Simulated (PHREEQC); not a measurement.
Part of a PHREEQC output (ion-association model, phreeqc.dat) (species under 1e-09 mol/kgw left out):

```
Initial solution 1.

-----------------------------Solution composition------------------------------

	Elements           Molality       Moles

	Cl                3.500e-05   3.500e-05
	K                 2.100e-03   2.100e-03
	Na                7.500e-05   7.500e-05
	P                 2.100e-03   2.100e-03

----------------------------Description of solution----------------------------

                                       pH  =   5.406      Charge balance
                                       pe  =   4.000
    Specific Conductance (µS/cm,  60°C)  = 426
                        Density (g/cm³)  =   0.98339
                               Volume (L)  =   1.01719
                        Activity of water  =   1.000
                 Ionic strength (mol/kgw)  =   2.225e-03
                       Mass of water (kg)  =   1.000e+00
                 Total alkalinity (eq/kg)  =   4.000e-05
                       Temperature (°C)  =  60.00
                  Electrical balance (eq)  =  -2.073e-18
 Percent error, 100*(Cat-|An|)/(Cat+|An|)  =  -0.00
                               Iterations  =   9
                                  Total H  = 1.110166e+02
                                  Total O  = 5.551462e+01

----------------------------Distribution of species----------------------------

                                               Log       Log       Log    mole V
   Species          Molality    Activity  Molality  Activity     Gamma  cm³/mol

   H+              4.139e-06   3.930e-06    -5.383    -5.406    -0.023      0.00
   OH-             2.598e-08   2.456e-08    -7.585    -7.610    -0.024     -3.93
   H2O             5.551e+01   9.999e-01     1.744    -0.000     0.000     18.32
Cl            3.500e-05
   Cl-             3.500e-05   3.309e-05    -4.456    -4.480    -0.024     18.08
K             2.100e-03
   K+              2.100e-03   1.985e-03    -2.678    -2.702    -0.024      9.74
   KHPO4-          1.496e-07   1.417e-07    -6.825    -6.849    -0.024     36.20
Na            7.500e-05
   Na+             7.499e-05   7.096e-05    -4.125    -4.149    -0.024     -0.26
   NaHPO4-         5.348e-09   5.063e-09    -8.272    -8.296    -0.024     32.70
P             2.100e-03
   H2PO4-          2.053e-03   1.943e-03    -2.688    -2.711    -0.024     32.19
   HPO4-2          4.559e-05   3.659e-05    -4.341    -4.437    -0.095      4.76
   H3PO4           1.633e-06   1.634e-06    -5.787    -5.787     0.000     48.67
   KHPO4-          1.496e-07   1.417e-07    -6.825    -6.849    -0.024     36.20
   NaHPO4-         5.348e-09   5.063e-09    -8.272    -8.296    -0.024     32.70

------------------------------Saturation indices-------------------------------

  Phase               SI** log IAP   log K(333 K,   1 atm)

  H2(g)           -18.96    -22.10   -3.14  H2
  H2O(g)           -0.71     -0.00    0.71  H2O
  Halite          -10.22     -8.63    1.60  NaCl
  O2(g)           -35.01    -38.08   -3.06  O2
  Sylvite          -8.24     -7.18    1.06  KCl

**For a gas, SI = log10(fugacity). Fugacity = pressure * phi / 1 atm.
  For ideal gases, phi = 1.
```

What share of the P does its main species hold, and what mean charge does dissolved P carry?

H2PO4- holds 98 % of the P; over all its species the charge per P is -1.02.

No solid was allowed to form. At this temperature some constants are extrapolated from 25 °C, and those without enthalpy data are left unchanged. Rows of some solids may be left out of the saturation table. The pe isn't typed and stays at its default of 4, so the indices of metals, sulfur and redox gases mean little. Solids whose constants lack an enthalpy keep their 25 °C log K in the table.
